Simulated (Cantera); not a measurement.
Input (Python, Cantera):

```python
import numpy as np
import cantera as ct

gas = ct.Solution("gri30.yaml")
gas.TPX = 975, 500000, {'CH4': 1, 'H2': 0.16, 'O2': 5.62, 'N2': 21.1}
reactor = ct.IdealGasReactor(gas, energy="on", clone=False)
net = ct.ReactorNet([reactor])
net.rtol, net.atol = 1e-08, 1e-16
show = ['CH4', 'H2', 'O2', 'H2O2', 'C2H2', 'CH2O', 'O']
times = np.geomspace(9e-06, 9, 10)

steps = ct.SolutionArray(gas, extra=["t"])
rows = []
print(f"{'t/s':>10s}{'T/K':>9s}{'P/Pa':>11s}" + "".join(f"{s:>11s}" for s in show))
for t in times:
    while net.time < t:
        t_next = net.step()
        steps.append(gas.state, t=t_next)
    rows.append([np.interp(t, steps.t, y) for y in (steps.T, steps.P, *steps(*show).X.T)])
    print(f"{t:10.3e}{rows[-1][0]:9.1f}{rows[-1][1]:11.4g}" + "".join(f"{x:11.3e}" for x in rows[-1][2:]))
rate = np.gradient(steps.T, steps.t)
print("integrator steps:", len(steps.t))
if steps.T.max() > steps.T[0] + 200:
    print(f"time of steepest temperature rise: {steps.t[rate.argmax()]:.4e} s")
gas.TPX = 975, 500000, {'CH4': 1, 'H2': 0.16, 'O2': 5.62, 'N2': 21.1}
gas.equilibrate("UV")
print(f"equilibrium (UV): T = {gas.T:.1f} K  " + "  ".join(f"{s} {gas[s].X[0]:.3e}" for s in show))
```

Output:

```
       t/s      T/K       P/Pa        CH4         H2         O2       H2O2       C2H2       CH2O          O
 9.000e-06    975.0      5e+05  3.587e-02  5.739e-03  2.016e-01  5.283e-14  6.517e-31  3.197e-13  2.971e-13
 4.177e-05    975.0      5e+05  3.587e-02  5.739e-03  2.016e-01  1.167e-12  4.343e-28  6.827e-12  4.544e-13
 1.939e-04    975.0      5e+05  3.587e-02  5.739e-03  2.016e-01  2.740e-11  2.771e-25  1.341e-10  1.064e-12
 9.000e-04    975.0      5e+05  3.587e-02  5.739e-03  2.016e-01  7.200e-10  1.268e-22  2.033e-09  2.520e-12
 4.177e-03    975.0      5e+05  3.587e-02  5.739e-03  2.016e-01  1.771e-08  3.714e-20  2.689e-08  7.096e-12
 1.939e-02    975.1  5.001e+05  3.586e-02  5.732e-03  2.016e-01  1.178e-06  3.671e-15  5.632e-06  3.167e-10
 9.000e-02   2031.5  1.039e+06  3.114e-23  2.466e-05  1.269e-01  1.822e-07  9.051e-30  5.601e-15  9.433e-05
 4.177e-01   2024.4  1.035e+06  2.591e-23  2.356e-05  1.257e-01  1.770e-07  6.271e-30  5.070e-15  8.919e-05
 1.939e+00   2015.2  1.031e+06  2.093e-23  2.221e-05  1.241e-01  1.704e-07  4.462e-30  4.456e-15  8.293e-05
 9.000e+00   2014.6   1.03e+06  2.065e-23  2.213e-05  1.240e-01  1.700e-07  3.706e-30  4.419e-15  8.254e-05
integrator steps: 2356
time of steepest temperature rise: 5.7429e-02 s
equilibrium (UV): T = 2014.6 K  CH4 3.158e-23  H2 2.213e-05  O2 1.240e-01  H2O2 1.700e-07  C2H2 4.440e-30  CH2O 4.419e-15  O 8.254e-05
```

Cantera simulation using GRI-Mech 3.0 (53 species, 325 reactions); the numbers are that mechanism's predictions, not measurements. Below about 1000 K GRI-Mech 3.0 lacks low-temperature oxidation paths.
